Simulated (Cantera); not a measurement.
Cantera run:

```python
import numpy as np
import cantera as ct

gas_names = """
    C CCL CCL2 CCL3 CCL4 CH CHCL CHCL3 CH2 CH2CL2 CH3 CH3CL CH4 C2 C2CL2 C2CL4 C2CL6 C2H C2HCL
    C2H2,acetylene C2H2,vinylidene C2H3,vinyl C2H4 C2H5 C2H6 C3 C3H3,propargyl C3H4,allene C3H4,propyne
    C3H4,cyclo- C3H5,allyl C3H6,propylene C3H6,cyclo- C3H7,n-propyl C3H7,i-propyl C3H8 C4 C4H2
    C4H4,1,3-cyclo- C4H6,butadiene C4H6,2-butyne C4H6,cyclo- C4H8,1-butene C4H8,cis2-buten
    C4H8,tr2-butene C4H8,isobutene C4H8,cyclo- C4H9,n-butyl C4H9,i-butyl C4H9,s-butyl C4H9,t-butyl
    C4H10,isobutane C4H10,n-butane C5 C5H6,1,3cyclo- C5H8,cyclo- C5H10,1-pentene C5H10,cyclo-
    C5H11,pentyl C5H11,t-pentyl C5H12,n-pentane C5H12,i-pentane CH3C(CH3)2CH3 C6H2 C6H5,phenyl C6H6
    C6H10,cyclo- C6H12,1-hexene C6H12,cyclo- C6H13,n-hexyl C7H7,benzyl C7H8 C7H14,1-heptene
    C7H15,n-heptyl C7H16,n-heptane C8H8,styrene C8H10,ethylbenz C8H16,1-octene C8H17,n-octyl
    C8H18,isooctane C8H18,n-octane C9H19,n-nonyl C10H8,naphthale C10H21,n-decyl C12H9,o-bipheny
    C12H10,bipheny CL CL2 H HCL H2
""".split()
cond_names = """
    C(gr) C6H6(L) C7H8(L) C8H18(L),n-octa
""".split()


def load(file, names, dense=False):
    # The tables refer to 1 bar. Condensed volumes are neglected.
    table = {s.name: s for s in ct.Species.list_from_file(file)}
    out = []
    for n in names:
        d = dict(table[n].input_data)
        d["thermo"] = dict(d["thermo"], **{"reference-pressure": 1e5})
        if dense:
            d["equation-of-state"] = {"model": "constant-volume", "density": "1e6 g/cm^3"}
        out.append(ct.Species.from_dict(d))
    return out


gas = ct.Solution(thermo="ideal-gas", species=load("nasa_gas.yaml", gas_names))
cond = {s.name: ct.Solution(thermo="fixed-stoichiometry", species=[s], name=s.name)
        for s in load("nasa_condensed.yaml", cond_names, dense=True)}
atoms = {
    'CCl4': {'C': 1, 'CL': 4},
    'H2': {'H': 2},
}
top_T = {'C(gr)': 4500}  # K; cautious upper limits of use, not melting points


def equilibrate(T, P, feed):
    n = {}
    for name, mol in feed.items():
        for a, k in atoms[name].items():
            n[a] = n.get(a, 0.0) + k * mol
    gas.TPX = T, P, n
    mass = sum(n.values()) * gas.mean_molecular_weight
    gas.equilibrate("TP")
    valid = [c for c in cond.values() if c.min_temp <= T <= top_T.get(c.name, c.max_temp)]
    mix = ct.Mixture([(gas, mass / gas.mean_molecular_weight)] + [(c, 0.0) for c in valid])
    mix.T, mix.P = T, P
    mix.equilibrate("TP", solver="vcs", rtol=1e-11, max_steps=5000)
    return mix


results = []
feed = {'CCl4': 1, 'H2': 4.3}  # mol
T = 2300  # K
P = 2.4  # Pa
mix = equilibrate(T, P, feed)
results.append((T, P, feed, dict(zip(mix.species_names, mix.species_moles))))
print(gas.report(threshold=0.0001))
for i in range(1, mix.n_phases):
    print(f"{mix.phase(i).name:16s} {mix.phase_moles(i):12.5e} mol")
```

It prints:

```
       temperature   2300 K
          pressure   2.4 Pa
           density   1.7118e-06 kg/m^3
  mean mol. weight   13.64 kg/kmol
   phase of matter   gas

                          1 kg             1 kmol
                     ---------------   ---------------
          enthalpy        1.4602e+07        1.9916e+08  J
   internal energy          1.32e+07        1.8004e+08  J
           entropy             20479        2.7933e+05  J/K
    Gibbs function         -3.25e+07       -4.4329e+08  J
 heat capacity c_p            1688.8             23035  J/K
 heat capacity c_v            1079.2             14720  J/K

                      mass frac. Y      mole frac. X     chem. pot. / RT
                     ---------------   ---------------   ---------------
                 C        0.00030694        0.00034857           -3.0721
               C2H        0.00019963        0.00010879           -22.696
    C2H2,acetylene        0.00065668        0.00034399           -39.247
                C3         0.0018409        0.00069684           -9.2163
                CL           0.78399           0.30165           -28.512
                 H          0.041189           0.55735           -16.551
               HCL           0.15992          0.059829           -45.063
                H2          0.011766          0.079603           -33.103
     [  +83 minor]        0.00012963        6.7543e-05

C(gr)             9.61477e-01 mol
```

Method: chemical equilibrium by Gibbs-energy minimisation in Cantera with the NASA 1993 tables (ideal gas, pure condensed phases).
